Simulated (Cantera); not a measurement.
A Cantera script and its output.

```python
import numpy as np
import cantera as ct

gas = ct.Solution("gri30.yaml")
gas.TPX = 1373, 90000, {'C2H4': 0.012, 'O2': 0.017, 'N2': 1}
inlet = ct.Reservoir(gas, clone=True)

reactor = ct.IdealGasConstPressureReactor(gas, energy="off", clone=False)
exhaust = ct.Reservoir(gas, clone=True)
tau = [0.72, 0.33, 0.15, 0.068, 0.031, 0.014, 0.0063, 0.0029, 0.0013, 0.00059][0]
for a, b in ((inlet, reactor), (reactor, exhaust)):
    ct.MassFlowController(a, b, mdot=lambda t: reactor.mass / tau)
net = ct.ReactorNet([reactor])
show = ['C2H4', 'O2', 'CH2', 'CO', 'H', 'H2O']

rows = []
print(f"{'tau/s':>10s}{'T/K':>9s}" + "".join(f"{s:>11s}" for s in show))
for tau in [0.72, 0.33, 0.15, 0.068, 0.031, 0.014, 0.0063, 0.0029, 0.0013, 0.00059]:
    net.initial_time = 0.0
    net.advance(30 * tau)
    before = gas.X
    net.advance(40 * tau)
    drift = np.max(np.abs(gas.X - before) / (gas.X + 1e-9))
    rows.append([gas.T, *gas[show].X, drift])
    print(f"{tau:10.3e}{gas.T:9.1f}" + "".join(f"{x:11.3e}" for x in gas[show].X))
```

Result:

```
     tau/s      T/K       C2H4         O2        CH2         CO          H        H2O
 7.200e-01   1373.0  1.923e-04  4.080e-04  5.074e-08  1.199e-02  1.132e-05  1.084e-02
 3.300e-01   1373.0  2.595e-04  5.654e-04  1.018e-07  1.235e-02  1.677e-05  1.088e-02
 1.500e-01   1373.0  3.545e-04  7.848e-04  1.985e-07  1.271e-02  2.473e-05  1.082e-02
 6.800e-02   1373.0  4.887e-04  1.090e-03  3.701e-07  1.302e-02  3.608e-05  1.063e-02
 3.100e-02   1373.0  6.768e-04  1.511e-03  6.498e-07  1.323e-02  5.162e-05  1.030e-02
 1.400e-02   1373.0  9.475e-04  2.107e-03  1.079e-06  1.328e-02  7.250e-05  9.799e-03
 6.300e-03   1373.0  1.339e-03  2.945e-03  1.682e-06  1.307e-02  9.887e-05  9.095e-03
 2.900e-03   1373.0  1.889e-03  4.067e-03  2.429e-06  1.247e-02  1.286e-04  8.196e-03
 1.300e-03   1373.0  2.713e-03  5.610e-03  3.333e-06  1.130e-02  1.607e-04  7.035e-03
 5.900e-04   1373.0  3.845e-03  7.505e-03  4.271e-06  9.535e-03  1.902e-04  5.693e-03
```

Computed with Cantera and GRI-Mech 3.0 (53 species, 325 reactions). GRI-Mech 3.0 was tuned for natural gas; its chemistry of ethylene as a main component is partial and can be far from experiment.
